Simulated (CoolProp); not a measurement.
A simple Rankine cycle with R1234yf: condensing at 309.15 K, boiler at 2.12 MPa, turbine inlet 346.9 K, turbine efficiency 0.7, pump efficiency 0.6, no recuperator. Each further row changes one setting.

The numbers come from the reference Helmholtz-energy equation of state, Lemmon 2022 in CoolProp.

```csv
case,thermal efficiency (%),net work (kJ/kg),heat in (kJ/kg),turbine exit temperature (K),volume ratio over the turbine
as stated,5.4,8.15,152,315.7,2.72
turbine inlet 366.9 K,5.6,9.99,180,340.3,2.53
condensing temperature 301.15 K,6.6,10.7,163,309.7,3.43
boiler pressure 1.48 MPa,3.4,5.77,167,332.4,1.69
turbine efficiency 0.6,4.4,6.71,152,317.1,2.74
```
